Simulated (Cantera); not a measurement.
Standard-state values (1 bar) from the NASA 1993 polynomials, evaluated with Cantera. Values are per mole of reaction as written; species without (g) are pure solids or liquids, kept so even where they would boil at 1 bar.

Problem. Between 300 and 2698 K, where is each reaction favourable under standard conditions?
- 3 N₂O(g) + 2 B → B₂O₃(g) + 6 N(g)
- 4 N(g) + 2 B₂O₃(g) → 3 O₂(g) + 4 BN
- 3 B₂O₃(g) + 2 BN → N₂O(g) + 4 B₂O₂(g)

Solution. 
- 3 N₂O(g) + 2 B → B₂O₃(g) + 6 N(g): ΔG° is 1596 kJ at 300 K and 266 kJ at 2698 K; it stays positive (K < 1). ΔH° is 1653 kJ and ΔS° 514 J/K at 2698 K.
- 4 N(g) + 2 B₂O₃(g) → 3 O₂(g) + 4 BN: ΔG° is -1071 kJ at 300 K and 187 kJ at 2698 K; it changes sign between 2248 and 2398 K. ΔH° is -1203 kJ and ΔS° -515 J/K at 2698 K.
- 3 B₂O₃(g) + 2 BN → N₂O(g) + 4 B₂O₂(g): ΔG° is 1174 kJ at 300 K and 423 kJ at 2698 K; it stays positive (K < 1). ΔH° is 1248 kJ and ΔS° 306 J/K at 2698 K.
